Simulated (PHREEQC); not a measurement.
Solution (20 °C): 0.0035 mol/kgw CsI, 0.0041 mol/kgw HCl, 0.047 mol/kgw ZnBr2 and 0.056 mol/kgw Cs2SO4. Closed to the air; pH follows from the charge balance.

All values are PHREEQC results (ion-association model, wateq4f.dat), not measurements.

Each row changes one thing in this solution. Precipitation was switched off in this run.

```tsv
case	pH	ionic strength (mol/kgw)	SO4-2 (mol/kgw)	HSO4- (mol/kgw)
as made	2.75	0.234	0.0307	0.00185
ZnBr2 left out	2.89	0.171	0.0535	0.00251
diluted 100-fold with water	4.43	0.00303	0.000526	?
CsI replaced by CsCl at the same molality	2.75	0.234	0.0307	0.00185
ZnBr2 from 0.047 to 0.0705 mol/kgw	2.71	0.287	0.0265	0.00163
Cs2SO4 from 0.056 to 0.084 mol/kgw	2.84	0.297	0.0503	?
diluted 10-fold with water	3.53	0.0271	0.00437	7.22e-5
CsI from 0.0035 to 0.00525 mol/kgw	2.75	0.236	0.0307	0.00185
0.031 mol/kgw H3PO4 added	2.03	0.246	0.0270	0.00847
```

Task: Fill in the missing entries.

Result: 
- diluted 100-fold with water, HSO4- (mol/kgw): 1.44e-6
- Cs2SO4 from 0.056 to 0.084 mol/kgw, HSO4- (mol/kgw): 0.00227

Complexes and solids missing from the database can't appear. H3PO4, which wateq4f.dat lacks, is added to it with the constant of phreeqc.dat. The database has no phosphate complexes of Zn.
